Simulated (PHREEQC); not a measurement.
PHREEQC input (ion-association model, wateq4f.dat):

```
SOLUTION 1
  temp 25
  units mmol/kgw
  pH 7 charge
  F 25.4
  Na 24
END
```

Output (species under 1e-10 mol/kgw left out):

```
Initial solution 1.

-----------------------------Solution composition------------------------------

	Elements           Molality       Moles

	F                 2.540e-02   2.540e-02
	Na                2.400e-02   2.400e-02

----------------------------Description of solution----------------------------

                                       pH  =   4.390      Charge balance
                                       pe  =   4.000
                        Activity of water  =   0.999
                 Ionic strength (mol/kgw)  =   2.381e-02
                       Mass of water (kg)  =   1.000e+00
                 Total alkalinity (eq/kg)  =  -1.400e-03
                       Temperature (°C)  =  25.00
                  Electrical balance (eq)  =  -5.540e-16
 Percent error, 100*(Cat-|An|)/(Cat+|An|)  =  -0.00
                               Iterations  =   7
                                  Total H  = 1.110138e+02
                                  Total O  = 5.550622e+01

----------------------------Distribution of species----------------------------

                                               Log       Log       Log    mole V
   Species          Molality    Activity  Molality  Activity     Gamma  cm³/mol

   H+              4.609e-05   4.070e-05    -4.336    -4.390    -0.054      0.00
   OH-             2.867e-10   2.458e-10    -9.543    -9.609    -0.067     (0)
   H2O             5.551e+01   9.992e-01     1.744    -0.000     0.000     18.07
F             2.540e-02
   F-              2.369e-02   2.031e-02    -1.625    -1.692    -0.067     (0)
   HF              1.233e-03   1.240e-03    -2.909    -2.907     0.002     (0)
   NaF             2.386e-04   2.399e-04    -3.622    -3.620     0.002     (0)
   HF2-            1.127e-04   9.665e-05    -3.948    -4.015    -0.067     (0)
   H2F2            3.985e-06   4.007e-06    -5.400    -5.397     0.002     (0)
Na            2.400e-02
   Na+             2.376e-02   2.052e-02    -1.624    -1.688    -0.064     (0)
   NaF             2.386e-04   2.399e-04    -3.622    -3.620     0.002     (0)

------------------------------Saturation indices-------------------------------

  Phase               SI** log IAP   log K(298 K,   1 atm)

  H2(g)           -16.78    -19.93   -3.15  H2
  H2O(g)           -1.51     -0.00    1.51  H2O
  O2(g)           -49.63    -52.52   -2.89  O2

**For a gas, SI = log10(fugacity). Fugacity = pressure * phi / 1 atm.
  For ideal gases, phi = 1.
```

No solid was allowed to form. Rows of some solids may be left out of the saturation table. The pe isn't typed and stays at its default of 4, so the indices of metals, sulfur and redox gases mean little.
